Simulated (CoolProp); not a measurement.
A simple Rankine cycle with R1234yf: condensing at 314.15 K, boiler at 2.58 MPa, turbine inlet 394.2 K, turbine efficiency 0.8, pump efficiency 0.7, no recuperator. Each further row changes one setting.

The numbers come from the reference Helmholtz-energy equation of state, Lemmon 2022 in CoolProp.

| case | thermal efficiency (%) | net work (kJ/kg) | heat in (kJ/kg) | turbine exit temperature (K) | volume ratio over the turbine |
|---|---|---|---|---|---|
| as stated | 7.0 | 14.1 | 201 | 364.2 | … |
| condensing temperature 306.15 K | 8.4 | 17.7 | 213 | 358.4 | … |
| boiler pressure 1.81 MPa | … | 9.61 | 211 | 377.6 | 1.77 |
| turbine efficiency 0.7 | 6.0 | 12.1 | 201 | 366.0 | 2.67 |

Question: Complete the blanks.

Answer: 
- as stated, volume ratio over the turbine: 2.65
- condensing temperature 306.15 K, volume ratio over the turbine: 3.27
- boiler pressure 1.81 MPa, thermal efficiency (%): 4.5
